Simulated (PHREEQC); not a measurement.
Dissolve 0.075 mol ZnSO4, 9e-05 mol Na2SO4 and 0.00093 mol FeSO4 per kg of water at 25 °C. Closed to the air; pH follows from the charge balance.

Equilibrium calculation in PHREEQC: ion-association model, phreeqc.dat.

Q: Give the saturation index SI = log(IAP/K) of Melanterite (FeSO4:7H2O), Zn(OH)2(e) (Zn(OH)2), before anything precipitates. Which could form?

A: Melanterite -3.48; Zn(OH)2(e) -2.26. All of them are undersaturated. (pH 5.57.)

A positive SI says that a solid can form, not how fast.
